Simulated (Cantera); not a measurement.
An isothermal, constant-pressure homogeneous reactor starts with C2H4 : O2 : N2 = 0.0038 : 0.0079 : 1 (molar parts), equivalence ratio 1.4, at 1175 K and 4.50 bar. Integrator tolerance rtol = 1e-08.

Computed with Cantera and GRI-Mech 3.0 (53 species, 325 reactions). GRI-Mech 3.0 was tuned for natural gas; its chemistry of ethylene as a main component is partial and can be far from experiment.

### Question
What does this change do: N2 1 to 2.1 parts?

### Answer
| quantity | before | after |
|---|---|---|
| x(C2H4) at 40.0 s | 9.29e-7 (gas-phase equilibrium <1e-12) | 2.68e-7 (gas-phase equilibrium <1e-12) |
| x(O2) at 40.0 s | 2.32e-7 (gas-phase equilibrium <1e-12) | 3.30e-7 (gas-phase equilibrium <1e-12) |
| x(CH4) at 40.0 s | 6.64e-5 (gas-phase equilibrium 3.76e-10) | 3.10e-5 (gas-phase equilibrium 4.16e-11) |
| x(CH2O) at 40.0 s | 2.38e-10 (gas-phase equilibrium 2.64e-11) | 2.29e-10 (gas-phase equilibrium 6.07e-12) |
| x(CO) at 40.0 s | 0.00499 (gas-phase equilibrium 0.00368) | 0.00241 (gas-phase equilibrium 0.00176) |
| x(NO) at 40.0 s | 6.92e-10 (gas-phase equilibrium 1.86e-12) | 1.33e-9 (gas-phase equilibrium 1.86e-12) |
